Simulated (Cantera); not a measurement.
A perfectly stirred reactor is fed with C2H6 : O2 : N2 = 1 : 2.4 : 12 (molar parts), equivalence ratio 1.5, at 1.00 bar; it is adiabatic with a 798 K inlet, and is followed from long to short residence time, starting on the burning branch (τ in s: 0.16, 0.064, 0.026, 0.011, 0.0045, 0.0019, 0.00076, 0.00031, 0.00013, 5.3e-05, 2.2e-05, 9.1e-06, 3.7e-06).

Cantera simulation using GRI-Mech 3.0 (53 species, 325 reactions); the numbers are that mechanism's predictions, not measurements.

Problem. Predict: blow-out, bracketed by the residence times tried; x(C2H6) at τ = 0.160 s; x(O2) at τ = 0.160 s; x(H2) at τ = 0.160 s; x(HO2) at τ = 0.160 s; x(O) at τ = 0.160 s; x(C2H6) at τ = 0.760 ms; x(O2) at τ = 0.760 ms; x(H2) at τ = 0.760 ms; x(HO2) at τ = 0.760 ms; x(O) at τ = 0.760 ms.

Solution. 
- blow-out, bracketed by the residence times tried = burning at 0.130 ms, out at 53.0 µs
- x(C2H6) at τ = 0.160 s = 3.33e-7
- x(O2) at τ = 0.160 s = 4.62e-5
- x(H2) at τ = 0.160 s = 0.0502
- x(HO2) at τ = 0.160 s = 1.27e-8
- x(O) at τ = 0.160 s = 1.51e-5
- x(C2H6) at τ = 0.760 ms = 4.14e-5
- x(O2) at τ = 0.760 ms = 0.00221
- x(H2) at τ = 0.760 ms = 0.0478
- x(HO2) at τ = 0.760 ms = 7.44e-7
- x(O) at τ = 0.760 ms = 0.000177
